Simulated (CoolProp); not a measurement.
The fluid at 417.1 K and 2.84 MPa is throttled through a valve to 0.448 MPa with no heat exchange. The same conditions are run with several fluids, on thermodynamics alone (safety and materials aside).

Values from CoolProp's reference Helmholtz-energy equation of state of each fluid (carbonyl sulfide: Lemmon 2006; nitrogen: Span 2000; R1234ze(E): Thol 2016; dimethyl ether: Wu 2011; methane: Setzmann 1991).

```json
[
 {"fluid": "carbonyl sulfide", "temperature change (K)": "-24.3", "final density (kg/m³)": "___"},
 {"fluid": "nitrogen", "temperature change (K)": "-2.0", "final density (kg/m³)": "___"},
 {"fluid": "R1234ze(E)", "temperature change (K)": "-21.5", "final density (kg/m³)": "16.2"},
 {"fluid": "dimethyl ether", "temperature change (K)": "___", "final density (kg/m³)": "___"},
 {"fluid": "methane", "temperature change (K)": "-4.7", "final density (kg/m³)": "2.10"}
]
```

**Question.** Fill in the missing entries.

**Answer.** 
- carbonyl sulfide, final density (kg/m³): 8.42
- nitrogen, final density (kg/m³): 3.63
- dimethyl ether, temperature change (K): -22.6
- dimethyl ether, final density (kg/m³): 6.50
